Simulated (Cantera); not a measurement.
**Reactions in the system H-N-O-V**

Source: NASA polynomial tables (part measured, part estimated), evaluated in Cantera. Values are per mole of reaction as written; species without (g) are pure solids or liquids, kept so even where they would boil at 1 bar. VN, VO: taken at fixed stoichiometry.

N2O(g) + 2 VO → O3(g) + 2 VN

| T (K) | ΔH° (kJ) | ΔS° (J/K) | ΔG° (kJ) | log10 K | condensed phases |
|---|---|---|---|---|---|
| 300 | 489.4 | 15.3 | 484.8 | -84.42 | VO(s), VN(s) |
| 1523 | 473.2 | -4.6 | 480.2 | -16.47 | VO(s), VN(s) |
| 1623 | 471.3 | -5.8 | 480.7 | -15.47 | VO(s), VN(s) |
| 1723 | 469.4 | -6.9 | 481.4 | -14.59 | VO(s), VN(s) |
| 1823 | 467.6 | -7.9 | 482.1 | -13.81 | VO(s), VN(s) |
| 1923 | 465.9 | -8.9 | 482.9 | -13.12 | VO(s), VN(s) |
| 2023 | 464.2 | -9.7 | 483.9 | -12.49 | VO(s), VN(s) |
| 2123 | 355.6 | -62.4 | 488.0 | -12.01 | VO(l), VN(s) |
| 2223 | 357.3 | -61.6 | 494.2 | -11.61 | VO(l), VN(s) |

5 V2O3 + 3 H2O(g) + 2 NO(g) → 5 V2O4 + 2 NH3(g)

```tsv
T (K)	ΔH° (kJ)	ΔS° (J/K)	ΔG° (kJ)	log10 K	condensed phases
300	-591.0	-575.9	-418.3	72.82	V2O3(s), V2O4(s)
1523	-519.2	-415.5	113.6	-3.90	V2O3(s), V2O4(s)
1623	-518.6	-415.1	155.2	-4.99	V2O3(s), V2O4(s)
1723	-518.8	-415.2	196.7	-5.96	V2O3(s), V2O4(s)
1823	41.6	-106.9	236.4	-6.77	V2O3(s), V2O4(l)
1923	57.3	-98.5	246.6	-6.70	V2O3(s), V2O4(l)
2023	71.3	-91.4	256.1	-6.61	V2O3(s), V2O4(l)
2123	83.5	-85.4	264.9	-6.52	V2O3(s), V2O4(l)
2223	94.1	-80.6	273.2	-6.42	V2O3(s), V2O4(l)
```
